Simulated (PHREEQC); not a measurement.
PHREEQC input (ion-association model, phreeqc.dat):

```
SOLUTION 1
  temp 25
  units mmol/kgw
  pH 7 charge
  S(6) 6.1
  Zn 6.1
END
```

Output (species under 1e-08 mol/kgw left out):

```
Initial solution 1.

-----------------------------Solution composition------------------------------

	Elements           Molality       Moles

	S(6)              6.100e-03   6.100e-03
	Zn                6.100e-03   6.100e-03

----------------------------Description of solution----------------------------

                                       pH  =   5.811      Charge balance
                                       pe  =   4.000
    Specific Conductance (µS/cm,  25°C)  = 982
                        Density (g/cm³)  =   0.99804
                               Volume (L)  =   1.00295
                        Activity of water  =   1.000
                 Ionic strength (mol/kgw)  =   1.770e-02
                       Mass of water (kg)  =   1.000e+00
                 Total alkalinity (eq/kg)  =   1.361e-14
                       Temperature (°C)  =  25.00
                  Electrical balance (eq)  =   3.422e-13
 Percent error, 100*(Cat-|An|)/(Cat+|An|)  =   0.00
                               Iterations  =   5
                                  Total H  = 1.110124e+02
                                  Total O  = 5.553062e+01

----------------------------Distribution of species----------------------------

                                               Log       Log       Log    mole V
   Species          Molality    Activity  Molality  Activity     Gamma  cm³/mol

   H+              1.730e-06   1.546e-06    -5.762    -5.811    -0.049      0.00
   H2O             5.551e+01   9.998e-01     1.744    -0.000     0.000     18.07
S(6)          6.100e-03
   SO4-2           4.368e-03   2.611e-03    -2.360    -2.583    -0.223     14.90
   ZnSO4           1.615e-03   1.622e-03    -2.792    -2.790     0.002     21.71
   Zn(SO4)2-2      5.827e-05   3.441e-05    -4.235    -4.463    -0.229    -12.63
   HSO4-           4.478e-07   3.926e-07    -6.349    -6.406    -0.057     40.37
Zn            6.100e-03
   Zn+2            4.425e-03   2.649e-03    -2.354    -2.577    -0.223    -25.06
   ZnSO4           1.615e-03   1.622e-03    -2.792    -2.790     0.002     21.71
   Zn(SO4)2-2      5.827e-05   3.441e-05    -4.235    -4.463    -0.229    -12.63
   ZnOH+           2.142e-06   1.878e-06    -5.669    -5.726    -0.057     (0)
   Zn(OH)2         1.389e-08   1.394e-08    -7.857    -7.856     0.002     (0)

------------------------------Saturation indices-------------------------------

  Phase               SI** log IAP   log K(298 K,   1 atm)

  H2(g)           -19.67    -22.77   -3.10  H2
  H2O(g)           -1.50     -0.00    1.50  H2O
  O2(g)           -43.95    -46.84   -2.89  O2
  Zn(OH)2(e)       -2.46      9.04   11.50  Zn(OH)2

**For a gas, SI = log10(fugacity). Fugacity = pressure * phi / 1 atm.
  For ideal gases, phi = 1.
```

Precipitation was switched off in this run. Rows of some solids may be left out of the saturation table. The pe isn't typed and stays at its default of 4, so the indices of metals, sulfur and redox gases mean little.
